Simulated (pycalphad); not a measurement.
All values are pycalphad results on the COST 507 light-alloy database (1999) (1 atm), not direct measurements. No gas phase is included, though pure Mg would boil below 1377 °C. The database dates from 1999; later assessments differ in places, in temperatures and in the compounds included. The system is extrapolated from its subsystems; higher-order compounds may be missing. Diffusion is slow at the low end, where real alloys seldom reach equilibrium.

Molar enthalpy of Mg-1.58Al-26.79Si-1.29Cu (at.%) in equilibrium (SER reference):

```csv
T (°C),H (kJ/mol),phases
1377,45.38,LIQUID
1302,42.95,LIQUID
1227,40.52,LIQUID
1152,38.09,LIQUID
1077,35.66,LIQUID
1052,34.86,LIQUID
1002,18.36,LIQUID + MG2SI
927,11.34,MG2SI + LIQUID
852,7.38,MG2SI + LIQUID
777,4.31,MG2SI + LIQUID
702,1.65,MG2SI + LIQUID
627,-0.76,MG2SI + LIQUID
552,-3.08,MG2SI + LIQUID + HCP_A3
502,-6.19,MG2SI + HCP_A3 + LAVES_C15
477,-6.86,MG2SI + HCP_A3 + LAVES_C15 + LAVES_C36
402,-8.94,MG2SI + HCP_A3 + LAVES_C36
327,-10.89,MG2SI + HCP_A3 + LAVES_C36
252,-12.80,MG2SI + HCP_A3 + LAVES_C36
177,-14.66,MG2SI + HCP_A3 + LAVES_C36 + QPHASE
102,-16.46,MG2SI + HCP_A3 + LAVES_C36 + QPHASE
```

Cooling from 1052 °C to 502 °C, across the freezing range, releases 41.0 kJ/mol, or 1590 J/g. The slope is 32 J/(mol K) in the liquid and 27 J/(mol K) just below the solidus, where it includes any heat of precipitation. Liquidus 1051 °C, solidus 503 °C. Changes were sought between steps of 25 K, so a narrower field can be missed.

Database names, with the compositions (at.%) that they take in these runs: MG2SI: Mg 67 Si 33; LAVES_C15: Cu 36 Mg 33 Al 30; LAVES_C36: Al 34-36 Mg 33 Cu 31-33; QPHASE: Al 44 Mg 38 Cu 19. HCP_A3 is hcp.
